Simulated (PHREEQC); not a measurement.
PHREEQC input (ion-association model, wateq4f.dat):

```
SOLUTION 1
  temp 92
  units mmol/kgw
  pH 7 charge
  Cl 6.9
  Cu(2) 0.7
  B 0.115
  F 0.46
  K 5.5
END
```

Output (species under 1e-08 mol/kgw left out):

```
Initial solution 1.

-----------------------------Solution composition------------------------------

	Elements           Molality       Moles

	B                 1.150e-04   1.150e-04
	Cl                6.900e-03   6.900e-03
	Cu(2)             7.000e-04   7.000e-04
	F                 4.600e-04   4.600e-04
	K                 5.500e-03   5.500e-03

----------------------------Description of solution----------------------------

                                       pH  =   3.688      Charge balance
                                       pe  =   4.000
                        Activity of water  =   1.000
                 Ionic strength (mol/kgw)  =   7.607e-03
                       Mass of water (kg)  =   1.000e+00
                 Total alkalinity (eq/kg)  =  -4.600e-04
                       Temperature (°C)  =  92.00
                  Electrical balance (eq)  =   1.619e-14
 Percent error, 100*(Cat-|An|)/(Cat+|An|)  =   0.00
                               Iterations  =   8
                                  Total H  = 1.110132e+02
                                  Total O  = 5.550656e+01

----------------------------Distribution of species----------------------------

                                               Log       Log       Log    mole V
   Species          Molality    Activity  Molality  Activity     Gamma  cm³/mol

   H+              2.252e-04   2.051e-04    -3.648    -3.688    -0.040      0.00
   H2O             5.551e+01   9.998e-01     1.744    -0.000     0.000     18.69
B             1.150e-04
   H3BO3           1.149e-04   1.151e-04    -3.940    -3.939     0.001     (0)
   BF2(OH)2-       7.389e-08   6.620e-08    -7.131    -7.179    -0.048     (0)
   BF(OH)3-        1.810e-08   1.622e-08    -7.742    -7.790    -0.048     (0)
Cl            6.900e-03
   Cl-             6.794e-03   6.106e-03    -2.168    -2.214    -0.046     (0)
   CuCl+           1.054e-04   9.480e-05    -3.977    -4.023    -0.046     (0)
   CuCl2           5.606e-07   5.616e-07    -6.251    -6.251     0.001     (0)
Cu(2)         7.000e-04
   Cu+2            5.913e-04   3.960e-04    -3.228    -3.402    -0.174     (0)
   CuCl+           1.054e-04   9.480e-05    -3.977    -4.023    -0.046     (0)
   CuF+            2.639e-06   2.375e-06    -5.579    -5.624    -0.046     (0)
   CuCl2           5.606e-07   5.616e-07    -6.251    -6.251     0.001     (0)
   Cu2(OH)2+2      5.681e-08   3.725e-08    -7.246    -7.429    -0.183     (0)
   CuOH+           2.145e-08   1.930e-08    -7.669    -7.714    -0.046     (0)
F             4.600e-04
   HF              2.347e-04   2.351e-04    -3.630    -3.629     0.001     (0)
   F-              2.221e-04   1.995e-04    -3.654    -3.700    -0.046     (0)
   CuF+            2.639e-06   2.375e-06    -5.579    -5.624    -0.046     (0)
   HF2-            2.140e-07   1.923e-07    -6.670    -6.716    -0.046     (0)
   BF2(OH)2-       7.389e-08   6.620e-08    -7.131    -7.179    -0.048     (0)
   BF(OH)3-        1.810e-08   1.622e-08    -7.742    -7.790    -0.048     (0)
K             5.500e-03
   K+              5.500e-03   4.943e-03    -2.260    -2.306    -0.046     (0)

------------------------------Saturation indices-------------------------------

  Phase               SI** log IAP   log K(365 K,   1 atm)

  Atacamite        -2.78      2.04    4.83  Cu2(OH)3Cl
  Cu(OH)2          -2.62      3.97    6.59  Cu(OH)2
  CuF2             -8.39    -10.80   -2.41  CuF2
  CuF2:2H2O        -5.76    -10.80   -5.04  CuF2:2H2O
  H2(g)           -15.38    -18.76   -3.39  H2
  H2O(g)           -0.09     -0.00    0.09  H2O
  Melanothallite   -9.90     -7.83    2.07  CuCl2
  O2(g)           -34.09    -37.20   -3.11  O2
  Tenorite         -1.60      3.97    5.57  CuO

**For a gas, SI = log10(fugacity). Fugacity = pressure * phi / 1 atm.
  For ideal gases, phi = 1.
```

This is a speciation only: nothing precipitates in the calculation. Away from 25 °C the constants follow the database's enthalpies or fits; those with neither stay at their 25 °C values. Real BF4- forms and hydrolyses slowly; the run takes it at equilibrium. Rows of some solids may be left out of the saturation table. The pe isn't typed and stays at its default of 4, so the indices of metals, sulfur and redox gases mean little. Solids whose constants lack an enthalpy keep their 25 °C log K in the table.
